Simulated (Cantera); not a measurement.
A closed system holds: 1 mol CHF₃, 0.15 mol Si, at 527 °C and 3.00 mbar.

Cantera equilibrium calculation (NASA polynomials, part measured and part estimated; ideal gas, pure solids and liquids). Candidate condensed phases: C, C₆H₆, C₇H₈, C₈H₁₈, Si, SiC; 113 gas species. Condensed phases not in the tables: fluorocarbon polymer. Gases not in the tables: C₂F₆ and larger saturated fluorocarbons. Rates play no part.

Base state: HF 0.667, CF₄ 0.233, SiF₄ 0.100 (mole fractions); condensed: C(graphite).

Q: What changes in the equilibrium state with this change: Si from 0.15 to 0.017 mol?

A: 
```tsv
species	before	after
HF	0.667	0.667
CF₄	0.233	0.322
SiF₄	0.100	0.0113
C(graphite), mol	0.650	0.517
```
